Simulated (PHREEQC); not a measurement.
PHREEQC input (ion-association model, wateq4f.dat):

```
SOLUTION_SPECIES
  PO4-3 + 3H+ = H3PO4  # constants of phreeqc.dat
    -log_k 21.721
    -delta_h -10.1 kJ
SOLUTION 1
  temp 25
  units mol/kgw
  pH 7 charge
  As(3) 0.013
  Na 0.013
  P 0.00013
  S(6) 0.2
  K 0.2
END
```

Output:

```
Initial solution 1.

-----------------------------Solution composition------------------------------

	Elements           Molality       Moles

	As(3)             1.300e-02   1.300e-02
	K                 2.000e-01   2.000e-01
	Na                1.300e-02   1.300e-02
	P                 1.300e-04   1.300e-04
	S(6)              2.000e-01   2.000e-01

----------------------------Description of solution----------------------------

                                       pH  =   1.266      Charge balance
                                       pe  =   4.000
                        Activity of water  =   0.992
                 Ionic strength (mol/kgw)  =   3.271e-01
                       Mass of water (kg)  =   1.000e+00
                 Total alkalinity (eq/kg)  =  -1.871e-01
                       Temperature (°C)  =  25.00
                  Electrical balance (eq)  =   0.000e+00
 Percent error, 100*(Cat-|An|)/(Cat+|An|)  =   0.00
                               Iterations  =  11
                                  Total H  = 1.112388e+02
                                  Total O  = 5.634574e+01

----------------------------Distribution of species----------------------------

                                               Log       Log       Log    mole V
   Species          Molality    Activity  Molality  Activity     Gamma  cm³/mol

   H+              6.954e-02   5.418e-02    -1.158    -1.266    -0.108      0.00
   OH-             2.748e-13   1.833e-13   -12.561   -12.737    -0.176     (0)
   H2O             5.551e+01   9.919e-01     1.744    -0.004     0.000     18.07
As(3)         1.300e-02
   H3AsO3          1.251e-02   1.348e-02    -1.903    -1.870     0.033     (0)
   H4AsO3+         4.945e-04   3.620e-04    -3.306    -3.441    -0.136     (0)
   H2AsO3-         2.407e-10   1.762e-10    -9.619    -9.754    -0.136     (0)
   HAsO3-2         2.260e-23   6.488e-24   -22.646   -23.188    -0.542     (0)
   AsO3-3          3.962e-37   2.389e-38   -36.402   -37.622    -1.220     (0)
H(0)          3.855e-14
   H2              1.927e-14   2.078e-14   -13.715   -13.682     0.033     (0)
K             2.000e-01
   K+              1.815e-01   1.224e-01    -0.741    -0.912    -0.171     (0)
   KSO4-           1.852e-02   1.327e-02    -1.732    -1.877    -0.145     (0)
   KHPO4-          5.642e-12   4.042e-12   -11.249   -11.393    -0.145     (0)
Na            1.300e-02
   Na+             1.206e-02   8.697e-03    -1.919    -2.061    -0.142     (0)
   NaSO4-          9.389e-04   6.727e-04    -3.027    -3.172    -0.145     (0)
   NaHPO4-         4.009e-13   2.873e-13   -12.397   -12.542    -0.145     (0)
O(0)          0.000e+00
   O2              0.000e+00   0.000e+00   -65.055   -65.022     0.033     (0)
P             1.300e-04
   H3PO4           1.094e-04   1.179e-04    -3.961    -3.928     0.033     (0)
   H2PO4-          2.063e-05   1.478e-05    -4.685    -4.830    -0.145     (0)
   HPO4-2          6.769e-11   1.694e-11   -10.169   -10.771    -0.602     (0)
   KHPO4-          5.642e-12   4.042e-12   -11.249   -11.393    -0.145     (0)
   NaHPO4-         4.009e-13   2.873e-13   -12.397   -12.542    -0.145     (0)
   PO4-3           3.182e-21   1.409e-22   -20.497   -21.851    -1.354     (0)
S(6)          2.000e-01
   HSO4-           1.170e-01   8.129e-02    -0.932    -1.090    -0.158     (0)
   SO4-2           6.356e-02   1.543e-02    -1.197    -1.812    -0.615     (0)
   KSO4-           1.852e-02   1.327e-02    -1.732    -1.877    -0.145     (0)
   NaSO4-          9.389e-04   6.727e-04    -3.027    -3.172    -0.145     (0)

------------------------------Saturation indices-------------------------------

  Phase               SI** log IAP   log K(298 K,   1 atm)

  Arsenolite       -2.35     -3.73   -1.38  As2O3
  As_native        -5.13    -17.66  -12.53  As
  Claudetite       -2.39     -3.73   -1.34  As2O3
  H2(g)           -10.53    -13.68   -3.15  H2
  H2O(g)           -1.51     -0.00    1.51  H2O
  Mirabilite       -4.85     -5.97   -1.11  Na2SO4:10H2O
  O2(g)           -62.13    -65.02   -2.89  O2
  Thenardite       -5.75     -5.93   -0.18  Na2SO4

**For a gas, SI = log10(fugacity). Fugacity = pressure * phi / 1 atm.
  For ideal gases, phi = 1.
```

Precipitation was switched off in this run. H3PO4, which wateq4f.dat lacks, is added to it with the constant of phreeqc.dat. Rows of some solids may be left out of the saturation table. The pe isn't typed and stays at its default of 4, so the indices of metals, sulfur and redox gases mean little.
